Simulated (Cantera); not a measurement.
Standard-state values (1 bar) from the NASA 1993 polynomials, evaluated with Cantera. Values are per mole of reaction as written; species without (g) are pure solids or liquids, kept so even where they would boil at 1 bar. VO: taken at fixed stoichiometry.

2 VO2(g) = 2 VO + O2(g)

```
T (K)  ΔH° (kJ)  ΔS° (J/K)  ΔG° (kJ)  log10 K  condensed phases
-----  --------  ---------  --------  -------  ----------------
300         [?]        [?]       [?]      [?]             VO(s)
2498     -178.5      -99.6      70.4    -1.47             VO(l)
2598     -173.6      -97.7      80.2    -1.61             VO(l)
2698        [?]        [?]       [?]      [?]             VO(l)
2798        [?]        [?]       [?]      [?]             VO(l)
2898        [?]        [?]       [?]      [?]             VO(l)
2998     -153.9      -90.6     117.9    -2.05             VO(l)
```

Task: What belongs in the gaps?

Result: 
- 300, ΔH° (kJ): -398.2
- 300, ΔS° (J/K): -247.1
- 300, ΔG° (kJ): -324.1
- 300, log10 K: 56.43
- 2698, ΔH° (kJ): -168.7
- 2698, ΔS° (J/K): -95.9
- 2698, ΔG° (kJ): 89.9
- 2698, log10 K: -1.74
- 2798, ΔH° (kJ): -163.8
- 2798, ΔS° (J/K): -94.1
- 2798, ΔG° (kJ): 99.4
- 2798, log10 K: -1.86
- 2898, ΔH° (kJ): -158.9
- 2898, ΔS° (J/K): -92.3
- 2898, ΔG° (kJ): 108.7
- 2898, log10 K: -1.96
